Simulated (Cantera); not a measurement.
Adiabatic ignition

An adiabatic, constant-volume homogeneous reactor starts with 3.45 % C2H4, 20.3 % O2, 76.3 % N2, at 1375 K and 25000 Pa.

Computed with Cantera and GRI-Mech 3.0 (53 species, 325 reactions). GRI-Mech 3.0 was tuned for natural gas; its chemistry of ethylene as a main component is partial and can be far from experiment.

| t (s) | T (K) | P (bar) | x C2H4 | x O2 | x H2O | x H2O2 | x NO | x CO2 | x HCN |
|---|---|---|---|---|---|---|---|---|---|
| 6.00e-6 | 1375 | 0.250 | 0.0345 | 0.203 | 9.08e-12 | <1e-12 | <1e-12 | <1e-12 | <1e-12 |
| 1.77e-5 | 1375 | 0.250 | 0.0345 | 0.203 | 1.90e-10 | <1e-12 | <1e-12 | <1e-12 | <1e-12 |
| 5.20e-5 | 1375 | 0.250 | 0.0345 | 0.203 | 6.54e-9 | <1e-12 | <1e-12 | <1e-12 | <1e-12 |
| 0.000153 | 1375 | 0.250 | 0.0345 | 0.203 | 1.07e-5 | 2.71e-8 | <1e-12 | 1.46e-8 | <1e-12 |
| 0.000451 | 2237 | 0.422 | <1e-12 | 0.0971 | 0.0486 | 5.51e-8 | 6.52e-5 | 0.0429 | <1e-12 |
| 0.00133 | 2468 | 0.459 | <1e-12 | 0.0976 | 0.0549 | 5.83e-8 | 0.000760 | 0.0502 | 3.03e-12 |
| 0.00391 | 2562 | 0.474 | <1e-12 | 0.0962 | 0.0578 | 9.80e-8 | 0.00381 | 0.0545 | 8.57e-12 |
| 0.0115 | 2555 | 0.472 | <1e-12 | 0.0933 | 0.0582 | 9.64e-8 | 0.0101 | 0.0549 | 1.39e-11 |
| 0.0340 | 2548 | 0.471 | <1e-12 | 0.0908 | 0.0584 | 9.42e-8 | 0.0153 | 0.0552 | 1.75e-11 |
| 0.100 | 2547 | 0.471 | <1e-12 | 0.0906 | 0.0585 | 9.40e-8 | 0.0160 | 0.0552 | 1.79e-11 |
x: mole fraction; the columns are a selection and need not sum to one.

```yaml
time_of_steepest_temperature_rise: 0.254 ms
temperature at 0.100 s: 2547 K
equilibrium_temperature: 2547 K
x(C2H4) at 0.100 s: <1e-12 (gas-phase equilibrium <1e-12)
x(O2) at 0.100 s: 0.0906 (gas-phase equilibrium 0.0906)
x(H2O) at 0.100 s: 0.0585 (gas-phase equilibrium 0.0585)
```
